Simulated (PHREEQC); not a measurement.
Synthetic water in mmol/kgw, 81 °C, pH 5.87, pe 8.1:

| constituent | mmol/kgw |
|---|---|
| Na | 0.101 |
| K | 0.00511 |
| Ca | 0.0314 |
| Mg | 0.00894 |
| Cl | 0.0994 |
| S(6) | 0.00566 |
| Alkalinity (meq/kgw) | 0.0775 |
| Cd | 0.000795 |
| B | 0.000967 |
| Ba | 0.00223 |

Valence states are taken as typed.

Equilibrium calculation in PHREEQC: ion-association model, phreeqc.dat.

Each row changes one thing in this solution. No solid was allowed to form.

```csv
case,CO2 (mol/kgw),CO3-2 (mol/kgw),(CO2)2 (mol/kgw),HSO4- (mol/kgw),H2BO3- (mol/kgw),SI of Barite (BaSO4),SI of Otavite (CdCO3)
as made,0.000228,4.63e-9,3.68e-9,2.91e-9,9.94e-10,-1.47,-2.41
temperature from 81 to 5 °C at the same typed pH,0.000343,1.72e-9,1.03e-9,4.71e-10,2.84e-10,-0.91,-2.83
Mg from 0.00894 to 0.0179 mmol/kgw,0.000228,4.63e-9,[?],[?],9.95e-10,-1.48,-2.41
Ca from 0.0314 to 0.0157 mmol/kgw,0.000229,[?],[?],2.93e-9,9.93e-10,-1.47,-2.41
pH from 5.87 to 5.5 at the same alkalinity,0.000549,[?],2.12e-8,6.80e-9,4.24e-10,-1.48,-2.77
```

Problem. Some entries are withheld; supply them.

Solution. 
- Mg from 0.00894 to 0.0179 mmol/kgw, (CO2)2 (mol/kgw): 3.67e-9
- Mg from 0.00894 to 0.0179 mmol/kgw, HSO4- (mol/kgw): 2.88e-9
- Ca from 0.0314 to 0.0157 mmol/kgw, CO3-2 (mol/kgw): 4.61e-9
- Ca from 0.0314 to 0.0157 mmol/kgw, (CO2)2 (mol/kgw): 3.69e-9
- pH from 5.87 to 5.5 at the same alkalinity, CO3-2 (mol/kgw): 2.02e-9

Constants without temperature data keep their 25 °C values here.
